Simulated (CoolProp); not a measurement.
A single-stage vapour-compression cycle with the fluid: evaporating at 251.15 K (dew point), condensing at 313.15 K (bubble point), superheat 0 K, subcooling 0 K, compressor efficiency 0.8, no pressure losses. The same conditions are run with several fluids, on thermodynamics alone (safety and materials aside).

Values from CoolProp's reference Helmholtz-energy equation of state of each fluid (isobutane: Bücker 2006; CF3OCH3 (HFE-143m): Akasaka 2012; fluoroethane (R161): Wu 2012; trans-2-butene: Lemmon 2005; hydrogen sulfide: Lemmon 2006; R124: de Vries 1995).

| fluid | cooling COP | pressure ratio | discharge temperature (K) | refrigerating effect (kJ/kg) | volumetric capacity (kJ/m³) |
|---|---|---|---|---|---|
| isobutane | 2.37 | 7.98 | 320.2 | 229 | 437 |
| CF3OCH3 (HFE-143m) | 2.29 | 8.02 | 326.0 | 125 | 684 |
| fluoroethane (R161) | 2.43 | 6.93 | 355.1 | 271 | 1300 |
| trans-2-butene | 2.53 | 9.50 | 331.2 | 285 | 302 |
| hydrogen sulfide | 2.40 | 5.62 | 412.9 | 363 | 3250 |
| R124 | 2.34 | 9.10 | 322.6 | 102 | 449 |
